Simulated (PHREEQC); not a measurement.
Part of a PHREEQC output (ion-association model, phreeqc.dat) (species under 1e-09 mol/kgw left out):

```
Initial solution 1.

-----------------------------Solution composition------------------------------

	Elements           Molality       Moles

	C(4)              1.558e-05   1.558e-05  Equilibrium with CO2(g)
	F                 1.205e-02   1.205e-02
	N(-3)             4.700e-05   4.700e-05
	S(6)              9.000e-05   9.000e-05

----------------------------Description of solution----------------------------

                                       pH  =   2.569      Charge balance
                                       pe  =   4.000
    Specific Conductance (µS/cm,  20°C)  = 988
                        Density (g/cm³)  =   0.99834
                               Volume (L)  =   1.00191
                        Activity of water  =   1.000
                 Ionic strength (mol/kgw)  =   2.974e-03
                       Mass of water (kg)  =   1.000e+00
                 Total alkalinity (eq/kg)  =  -1.218e-02
                       Total CO2 (mol/kg)  =   1.558e-05
                       Temperature (°C)  =  20.00
                  Electrical balance (eq)  =   5.038e-16
 Percent error, 100*(Cat-|An|)/(Cat+|An|)  =   0.00
                               Iterations  =   8
                                  Total H  = 1.110248e+02
                                  Total O  = 5.550661e+01

----------------------------Distribution of species----------------------------

                                               Log       Log       Log    mole V
   Species          Molality    Activity  Molality  Activity     Gamma  cm³/mol

   H+              2.852e-03   2.701e-03    -2.545    -2.569    -0.024      0.00
   H2O             5.551e+01   9.997e-01     1.744    -0.000     0.000     18.05
C(4)          1.558e-05
   CO2             1.558e-05   1.559e-05    -4.807    -4.807     0.000     34.19
   HCO3-           2.539e-09   2.396e-09    -8.595    -8.621    -0.025     24.30
F             1.205e-02
   HF              9.223e-03   9.229e-03    -2.035    -2.035     0.000     12.26
   F-              2.645e-03   2.491e-03    -2.578    -2.604    -0.026     -1.37
   HF2-            8.975e-05   8.459e-05    -4.047    -4.073    -0.026     21.83
N(-3)         4.700e-05
   NH4+            4.696e-05   4.419e-05    -4.328    -4.355    -0.026     17.81
   NH4SO4-         3.591e-08   3.385e-08    -7.445    -7.471    -0.026     36.03
S(6)          9.000e-05
   SO4-2           7.508e-05   5.945e-05    -4.124    -4.226    -0.101     13.88
   HSO4-           1.488e-05   1.403e-05    -4.827    -4.853    -0.026     39.93
   NH4SO4-         3.591e-08   3.385e-08    -7.445    -7.471    -0.026     36.03

------------------------------Saturation indices-------------------------------

  Phase               SI** log IAP   log K(293 K,   1 atm)

  CO2(g)           -3.40     -4.81   -1.41  CO2	 Pressure   0.0 atm, phi 1.000
  H2(g)           -13.18    -16.27   -3.09  H2
  H2O(g)           -1.63     -0.00    1.63  H2O
  NH3(g)          -13.09    -11.19    1.90  NH3
  O2(g)           -58.64    -61.49   -2.85  O2

**For a gas, SI = log10(fugacity). Fugacity = pressure * phi / 1 atm.
  For ideal gases, phi = 1.
```

Problem. What share of the F does its main species hold, and what mean charge does dissolved F carry?

Solution. HF holds 77 % of the F; over all its species the charge per F is -0.23.

This is a speciation only: nothing precipitates in the calculation. Species that the database lacks are ignored. Rows of some solids may be left out of the saturation table. The pe isn't typed and stays at its default of 4, so the indices of metals, sulfur and redox gases mean little.
